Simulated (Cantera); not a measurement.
Input: 1 mol CCl4, 0.57 mol H2, equilibrated at 2175 °C and 34.0 mbar.

Method: chemical equilibrium by Gibbs-energy minimisation in Cantera with the NASA 1993 tables (ideal gas, pure condensed phases). Candidate condensed phases: C, C6H6, C7H8, C8H18; 91 gas species. Equilibrium is a limit: real reactors are often held back by kinetics, nucleation or transport.

Base state: Cl 0.715, HCl 0.279, H 0.00323, Cl2 0.00193, H2 0.000898, C2HCl 2.54e-5, C2Cl2 1.29e-5 (mole fractions); condensed: C(graphite).

Q: What changes in the equilibrium state with this change: temperature from 2175 °C to 1277 °C?

A: 
```csv
species,before,after
HCl,0.279,0.386
Cl2,0.00193,0.353
Cl,0.715,0.261
H,0.00323,3.44e-8
H2,0.000898,4.06e-8
C2HCl,2.54e-5,5.88e-9
C2Cl2,1.29e-5,5.66e-6
"C(graphite), mol",1.000,1.000
```
